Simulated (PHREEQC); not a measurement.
Part of a PHREEQC output (ion-association model, wateq4f.dat) (species under 1e-09 mol/kgw left out):

```
Initial solution 1.

-----------------------------Solution composition------------------------------

	Elements           Molality       Moles

	C(4)              1.536e-05   1.536e-05  Equilibrium with CO2(g)
	N(-3)             3.400e-02   3.400e-02
	S(6)              3.400e-02   3.400e-02

----------------------------Description of solution----------------------------

                                       pH  =   1.767      Charge balance
                                       pe  =   4.000
                        Activity of water  =   0.999
                 Ionic strength (mol/kgw)  =   6.877e-02
                       Mass of water (kg)  =   1.000e+00
                 Total alkalinity (eq/kg)  =  -3.400e-02
                       Total CO2 (mol/kg)  =   1.536e-05
                       Temperature (°C)  =  20.00
                  Electrical balance (eq)  =   4.732e-15
 Percent error, 100*(Cat-|An|)/(Cat+|An|)  =   0.00
                               Iterations  =  15
                                  Total H  = 1.111824e+02
                                  Total O  = 5.564225e+01

----------------------------Distribution of species----------------------------

                                               Log       Log       Log    mole V
   Species          Molality    Activity  Molality  Activity     Gamma  cm³/mol

   H+              2.031e-02   1.710e-02    -1.692    -1.767    -0.075      0.00
   H2O             5.551e+01   9.985e-01     1.744    -0.001     0.000     18.05
C(4)          1.536e-05
   CO2             1.536e-05   1.560e-05    -4.814    -4.807     0.007     (0)
N(-3)         3.400e-02
   NH4+            3.107e-02   2.499e-02    -1.508    -1.602    -0.095     (0)
   NH4SO4-         2.929e-03   2.366e-03    -2.533    -2.626    -0.093     (0)
S(6)          3.400e-02
   SO4-2           1.738e-02   7.350e-03    -1.760    -2.134    -0.374     (0)
   HSO4-           1.369e-02   1.098e-02    -1.864    -1.959    -0.096     (0)
   NH4SO4-         2.929e-03   2.366e-03    -2.533    -2.626    -0.093     (0)

------------------------------Saturation indices-------------------------------

  Phase               SI** log IAP   log K(293 K,   1 atm)

  CO2(g)           -3.40     -4.81   -1.41  CO2
  H2(g)           -11.53    -14.66   -3.13  H2
  H2O(g)           -1.64     -0.00    1.64  H2O
  NH3(g)          -11.11     -9.24    1.87  NH3
  O2(g)           -61.84    -64.70   -2.85  O2

**For a gas, SI = log10(fugacity). Fugacity = pressure * phi / 1 atm.
  For ideal gases, phi = 1.
```

Problem. What share of the N does its main species hold, and what mean charge does dissolved N carry?

Solution. NH4+ holds 91 % of the N; over all its species the charge per N is 0.83.

Precipitation was switched off in this run. Rows of some solids may be left out of the saturation table. The pe isn't typed and stays at its default of 4, so the indices of metals, sulfur and redox gases mean little.
